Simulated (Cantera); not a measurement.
Feed: 1 mol SiO₂, a varied amount of CO, 3.5 mol H₂, at 0.980 bar.

These are equilibrium values from Cantera (NASA tables, ideal gas, pure condensed phases), not measurements of a reactor. Candidate condensed phases: C, C₆H₆, C₇H₈, C₈H₁₈, H₂O, Si, SiC, SiO₂; 123 gas species. The tables hold silica as quartz up to 1696 K and as liquid above; real silica turns to tridymite and cristobalite and melts near 1996 K. Kinetics and transport are ignored.

Question: What condenses at these points (T in °C, n(CO) in mol): (775, 0.93); (1275, 2.5); (1175, 6.9); (1125, 0.93); (1075, 0.93)?

Answer: 
```tsv
T (°C)	n(CO) in mol	condensed phases	Si condensed (%)
775	0.93	C + SiO₂	100.0
1275	2.5	SiO₂	100.0
1175	6.9	C + SiO₂	100.0
1125	0.93	SiO₂	100.0
1075	0.93	SiO₂	100.0
```
